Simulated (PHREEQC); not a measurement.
1.9 mol of Quartz (SiO2) reacts with 1 kg of water at 10 °C by the database's rate law, with 5 m² per mol, salt factor 1. Oxygen alone is held at its pressure in air (log pO2 = -0.68). No CO2 enters from the air. Precipitation was switched off in this run.

Model: ion-association model, phreeqc.dat, run in PHREEQC.

Predict SI of Quartz at time (s) = 900000, 3580000, 2.26e7.


```json
[
 {"time (s)": "900000", "SI of Quartz": "-3.38"},
 {"time (s)": "3580000", "SI of Quartz": "-2.78"},
 {"time (s)": "2.26e7", "SI of Quartz": "-1.99"}
]
```

Species that the database lacks are ignored. Away from 25 °C the constants follow the database's enthalpies or fits; those with neither stay at their 25 °C values.
